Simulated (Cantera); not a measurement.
Cantera with NASA thermochemical tables; ideal gases at 1 bar, condensed phases pure. Values are per mole of reaction as written; species without (g) are pure solids or liquids, kept so even where they would boil at 1 bar.

Fe + Cl2(g) ⇌ FeCl2(g)

```csv
T (K),ΔH° (kJ),ΔS° (J/K),ΔG° (kJ),log10 K
300,___,___,___,___
425,___,___,___,___
525,-141.9,46.8,-166.5,16.56
625,___,___,___,___
725,___,___,___,___
825,-144.6,42.8,-179.9,11.39
925,-146.3,40.9,-184.1,10.40
```

**Question.** Fill in the missing entries.

**Answer.** 
- 300, ΔH° (kJ): -141.0
- 300, ΔS° (J/K): 48.9
- 300, ΔG° (kJ): -155.7
- 300, log10 K: 27.10
- 425, ΔH° (kJ): -141.4
- 425, ΔS° (J/K): 47.9
- 425, ΔG° (kJ): -161.7
- 425, log10 K: 19.88
- 625, ΔH° (kJ): -142.6
- 625, ΔS° (J/K): 45.6
- 625, ΔG° (kJ): -171.1
- 625, log10 K: 14.30
- 725, ΔH° (kJ): -143.5
- 725, ΔS° (J/K): 44.3
- 725, ΔG° (kJ): -175.6
- 725, log10 K: 12.65
